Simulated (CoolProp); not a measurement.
A single-stage vapour-compression cycle with the fluid: evaporating at 234.15 K (dew point), condensing at 279.15 K (bubble point), superheat 8 K, subcooling 5 K, compressor efficiency 0.75, no pressure losses. The same conditions are run with several fluids, on thermodynamics alone (safety and materials aside).

Model: reference Helmholtz-energy equation of state of each fluid (R410A: Lemmon 2003; C3F8 (R218): Lemmon 2006; dimethyl ether: Wu 2011; R143a: Lemmon and Jacobsen 2000; R1234yf: Lemmon 2022; R125: Lemmon 2005), in CoolProp. Blends and air are pseudo-pure fits.

### Question
Rank R410A, C3F8 (R218), dimethyl ether, R143a, R1234yf, R125 by cooling COP, highest first.

### Answer
dimethyl ether (3.41), R1234yf (3.31), R143a (3.27), R410A (3.25), R125 (3.20), C3F8 (R218) (3.03)

| fluid | pressure ratio | discharge temperature (K) | refrigerating effect (kJ/kg) | volumetric capacity (kJ/m³) |
|---|---|---|---|---|
| R410A | 5.28 | 332.0 | 211 | 1470 |
| C3F8 (R218) | 5.47 | 281.4 | 70.9 | 633 |
| dimethyl ether | 6.27 | 330.0 | 401 | 490 |
| R143a | 5.05 | 310.0 | 171 | 1110 |
| R1234yf | 5.90 | 299.2 | 142 | 542 |
| R125 | 5.20 | 300.4 | 117 | 1140 |
